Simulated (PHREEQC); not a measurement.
Solution (20 °C): 37 mmol/kgw Fe2(SO4)3. Closed to the air; pH follows from the charge balance.

Equilibrium calculation in PHREEQC: ion-association model, wateq4f.dat.

### Question
Give the saturation index SI = log(IAP/K) of Fe(OH)3(a) (Fe(OH)3), Goethite (FeOOH), Hematite (Fe2O3), before anything precipitates. Which could form?

### Answer
Fe(OH)3(a) -0.46; Goethite +5.25; Hematite +12.49. Supersaturated: Goethite, Hematite. (pH 2.62.)

A positive SI says that a solid can form, not how fast.
